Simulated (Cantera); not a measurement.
# Adiabatic ignition

An adiabatic, constant-volume homogeneous reactor starts with 3.30 % CH₄, 3.63 % H₂, 19.6 % O₂, 73.5 % N₂, at 1798 K and 750 Torr.

Computed with Cantera and GRI-Mech 3.0 (53 species, 325 reactions).

```json
[
 {"t (s)": "7.00e-6", "T (K)": "1798", "P (bar)": "1.000", "x CH₄": "0.0329", "x H₂": "0.0362", "x O₂": "0.195", "x H₂O₂": "1.03e-7", "x NO": "1.47e-11", "x CH₂O": "5.53e-6"},
 {"t (s)": "1.62e-5", "T (K)": "1802", "P (bar)": "1.00", "x CH₄": "0.0311", "x H₂": "0.0353", "x O₂": "0.194", "x H₂O₂": "4.03e-7", "x NO": "3.98e-10", "x CH₂O": "0.000203"},
 {"t (s)": "3.74e-5", "T (K)": "2365", "P (bar)": "1.34", "x CH₄": "<1e-12", "x H₂": "0.00682", "x O₂": "0.107", "x H₂O₂": "1.86e-7", "x NO": "3.26e-5", "x CH₂O": "2.81e-11"},
 {"t (s)": "8.64e-5", "T (K)": "2550", "P (bar)": "1.43", "x CH₄": "<1e-12", "x H₂": "0.00501", "x O₂": "0.106", "x H₂O₂": "1.94e-7", "x NO": "0.000286", "x CH₂O": "1.64e-11"},
 {"t (s)": "0.000200", "T (K)": "2675", "P (bar)": "1.49", "x CH₄": "<1e-12", "x H₂": "0.00335", "x O₂": "0.107", "x H₂O₂": "3.30e-7", "x NO": "0.00114", "x CH₂O": "1.23e-11"},
 {"t (s)": "0.000461", "T (K)": "2687", "P (bar)": "1.49", "x CH₄": "<1e-12", "x H₂": "0.00313", "x O₂": "0.106", "x H₂O₂": "3.63e-7", "x NO": "0.00315", "x CH₂O": "1.17e-11"},
 {"t (s)": "0.00107", "T (K)": "2681", "P (bar)": "1.49", "x CH₄": "<1e-12", "x H₂": "0.00309", "x O₂": "0.105", "x H₂O₂": "3.57e-7", "x NO": "0.00711", "x CH₂O": "1.14e-11"},
 {"t (s)": "0.00246", "T (K)": "2672", "P (bar)": "1.48", "x CH₄": "<1e-12", "x H₂": "0.00303", "x O₂": "0.102", "x H₂O₂": "3.47e-7", "x NO": "0.0132", "x CH₂O": "1.09e-11"},
 {"t (s)": "0.00569", "T (K)": "2665", "P (bar)": "1.48", "x CH₄": "<1e-12", "x H₂": "0.00298", "x O₂": "0.0994", "x H₂O₂": "3.39e-7", "x NO": "0.0184", "x CH₂O": "1.05e-11"},
 {"t (s)": "0.0131", "T (K)": "2663", "P (bar)": "1.48", "x CH₄": "<1e-12", "x H₂": "0.00296", "x O₂": "0.0988", "x H₂O₂": "3.37e-7", "x NO": "0.0198", "x CH₂O": "1.04e-11"},
 {"t (s)": "0.0304", "T (K)": "2662", "P (bar)": "1.48", "x CH₄": "<1e-12", "x H₂": "0.00296", "x O₂": "0.0987", "x H₂O₂": "3.37e-7", "x NO": "0.0199", "x CH₂O": "1.04e-11"},
 {"t (s)": "0.0702", "T (K)": "2662", "P (bar)": "1.48", "x CH₄": "<1e-12", "x H₂": "0.00296", "x O₂": "0.0987", "x H₂O₂": "3.37e-7", "x NO": "0.0199", "x CH₂O": "1.04e-11"},
 {"t (s)": "0.162", "T (K)": "2662", "P (bar)": "1.48", "x CH₄": "<1e-12", "x H₂": "0.00296", "x O₂": "0.0987", "x H₂O₂": "3.37e-7", "x NO": "0.0199", "x CH₂O": "1.04e-11"},
 {"t (s)": "0.375", "T (K)": "2662", "P (bar)": "1.48", "x CH₄": "<1e-12", "x H₂": "0.00296", "x O₂": "0.0987", "x H₂O₂": "3.37e-7", "x NO": "0.0199", "x CH₂O": "1.04e-11"},
 {"t (s)": "0.866", "T (K)": "2662", "P (bar)": "1.48", "x CH₄": "<1e-12", "x H₂": "0.00296", "x O₂": "0.0987", "x H₂O₂": "3.37e-7", "x NO": "0.0199", "x CH₂O": "1.04e-11"},
 {"t (s)": "2.00", "T (K)": "2662", "P (bar)": "1.48", "x CH₄": "<1e-12", "x H₂": "0.00296", "x O₂": "0.0987", "x H₂O₂": "3.37e-7", "x NO": "0.0199", "x CH₂O": "1.04e-11"}
]
```
x: mole fraction; the columns are a selection and need not sum to one.

| Quantity | Result |
|---|---|
| time of steepest temperature rise | 26.0 µs |
| temperature at 2.00 s | 2662 K |
| equilibrium temperature | 2662 K |
| x(CH₄) at 2.00 s | <1e-12 (gas-phase equilibrium <1e-12) |
| x(H₂) at 2.00 s | 0.00296 (gas-phase equilibrium 0.00296) |
| x(O₂) at 2.00 s | 0.0987 (gas-phase equilibrium 0.0987) |
